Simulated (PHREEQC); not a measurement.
PHREEQC input (ion-association model, wateq4f.dat):

```
SOLUTION 1
  temp 41
  units mol/kgw
  pH 7 charge
  S(6) 0.12
  Na 0.12
END
```

Output:

```
Initial solution 1.

-----------------------------Solution composition------------------------------

	Elements           Molality       Moles

	Na                1.200e-01   1.200e-01
	S(6)              1.200e-01   1.200e-01

----------------------------Description of solution----------------------------

                                       pH  =   1.449      Charge balance
                                       pe  =   4.000
                        Activity of water  =   0.995
                 Ionic strength (mol/kgw)  =   1.961e-01
                       Mass of water (kg)  =   1.000e+00
                 Total alkalinity (eq/kg)  =  -1.200e-01
                       Temperature (°C)  =  41.00
                  Electrical balance (eq)  =   4.904e-14
 Percent error, 100*(Cat-|An|)/(Cat+|An|)  =   0.00
                               Iterations  =   9
                                  Total H  = 1.111324e+02
                                  Total O  = 5.598622e+01

----------------------------Distribution of species----------------------------

                                               Log       Log       Log    mole V
   Species          Molality    Activity  Molality  Activity     Gamma  cm³/mol

   H+              4.483e-02   3.559e-02    -1.348    -1.449    -0.100      0.00
   OH-             1.217e-12   8.542e-13   -11.915   -12.068    -0.154     (0)
   H2O             5.551e+01   9.953e-01     1.744    -0.002     0.000     18.16
H(0)          1.474e-14
   H2              7.368e-15   7.709e-15   -14.133   -14.113     0.020     (0)
Na            1.200e-01
   Na+             1.132e-01   8.359e-02    -0.946    -1.078    -0.132     (0)
   NaSO4-          6.758e-03   5.012e-03    -2.170    -2.300    -0.130     (0)
O(0)          0.000e+00
   O2              0.000e+00   0.000e+00   -59.277   -59.257     0.020     (0)
S(6)          1.200e-01
   HSO4-           7.517e-02   5.444e-02    -1.124    -1.264    -0.140     (0)
   SO4-2           3.807e-02   1.087e-02    -1.419    -1.964    -0.545     (0)
   NaSO4-          6.758e-03   5.012e-03    -2.170    -2.300    -0.130     (0)

------------------------------Saturation indices-------------------------------

  Phase               SI** log IAP   log K(314 K,   1 atm)

  H2(g)           -10.90    -14.11   -3.22  H2
  H2O(g)           -1.12     -0.00    1.12  H2O
  Mirabilite       -3.74     -4.14   -0.41  Na2SO4:10H2O
  O2(g)           -56.27    -59.26   -2.99  O2
  Thenardite       -3.92     -4.12   -0.20  Na2SO4

**For a gas, SI = log10(fugacity). Fugacity = pressure * phi / 1 atm.
  For ideal gases, phi = 1.
```

Precipitation was switched off in this run. Away from 25 °C the constants follow the database's enthalpies or fits; those with neither stay at their 25 °C values. Rows of some solids may be left out of the saturation table. The pe isn't typed and stays at its default of 4, so the indices of metals, sulfur and redox gases mean little. Solids whose constants lack an enthalpy keep their 25 °C log K in the table.
